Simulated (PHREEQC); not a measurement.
H2SO4 is added in steps, without added water, to 1 kg of water holding 0.00075 mol/kgw NaAsO2, at 26 °C. No oxygen is let in. No CO2 enters from the air. Solids allowed: Arsenolite, Mirabilite. Others were left out.

Base run: PHREEQC, ion-association model, wateq4f.dat. Each further column changes one thing. The table gives H2AsO3- (mol/kgw).

```json
[
 {"H2SO4 added (mol)": "0", "base": "0.000652", "all activity coefficients set to 1": "0.000652", "Debye-Hückel limiting law": "0.000652", "metal-ligand complexes left out": "0.000652", "Davies equation for every ion": "0.000652"},
 {"H2SO4 added (mol)": "0.00037", "base": "9.87e-6", "all activity coefficients set to 1": "(withheld)", "Debye-Hückel limiting law": "9.87e-6", "metal-ligand complexes left out": "9.87e-6", "Davies equation for every ion": "9.87e-6"},
 {"H2SO4 added (mol)": "0.00074", "base": "8.81e-10", "all activity coefficients set to 1": "(withheld)", "Debye-Hückel limiting law": "8.89e-10", "metal-ligand complexes left out": "8.82e-10", "Davies equation for every ion": "8.84e-10"},
 {"H2SO4 added (mol)": "0.00111", "base": "4.55e-10", "all activity coefficients set to 1": "(withheld)", "Debye-Hückel limiting law": "4.60e-10", "metal-ligand complexes left out": "4.55e-10", "Davies equation for every ion": "4.57e-10"},
 {"H2SO4 added (mol)": "0.00148", "base": "3.12e-10", "all activity coefficients set to 1": "(withheld)", "Debye-Hückel limiting law": "3.17e-10", "metal-ligand complexes left out": "3.12e-10", "Davies equation for every ion": "3.14e-10"},
 {"H2SO4 added (mol)": "0.00185", "base": "2.40e-10", "all activity coefficients set to 1": "2.14e-10", "Debye-Hückel limiting law": "2.45e-10", "metal-ligand complexes left out": "2.41e-10", "Davies equation for every ion": "2.42e-10"},
 {"H2SO4 added (mol)": "0.00222", "base": "1.97e-10", "all activity coefficients set to 1": "(withheld)", "Debye-Hückel limiting law": "2.01e-10", "metal-ligand complexes left out": "1.97e-10", "Davies equation for every ion": "1.98e-10"},
 {"H2SO4 added (mol)": "0.00259", "base": "1.68e-10", "all activity coefficients set to 1": "1.47e-10", "Debye-Hückel limiting law": "1.71e-10", "metal-ligand complexes left out": "1.68e-10", "Davies equation for every ion": "1.69e-10"},
 {"H2SO4 added (mol)": "0.00296", "base": "1.47e-10", "all activity coefficients set to 1": "(withheld)", "Debye-Hückel limiting law": "1.50e-10", "metal-ligand complexes left out": "1.47e-10", "Davies equation for every ion": "1.48e-10"},
 {"H2SO4 added (mol)": "0.00333", "base": "1.31e-10", "all activity coefficients set to 1": "1.14e-10", "Debye-Hückel limiting law": "1.34e-10", "metal-ligand complexes left out": "1.31e-10", "Davies equation for every ion": "1.32e-10"},
 {"H2SO4 added (mol)": "0.0037", "base": "1.18e-10", "all activity coefficients set to 1": "(withheld)", "Debye-Hückel limiting law": "1.21e-10", "metal-ligand complexes left out": "1.18e-10", "Davies equation for every ion": "1.19e-10"}
]
```

Question: What belongs in the gaps?

Answer: 
- 0.00037, all activity coefficients set to 1: 9.86e-6
- 0.00074, all activity coefficients set to 1: 8.07e-10
- 0.00111, all activity coefficients set to 1: 4.11e-10
- 0.00148, all activity coefficients set to 1: 2.80e-10
- 0.00222, all activity coefficients set to 1: 1.74e-10
- 0.00296, all activity coefficients set to 1: 1.28e-10
- 0.0037, all activity coefficients set to 1: 1.02e-10
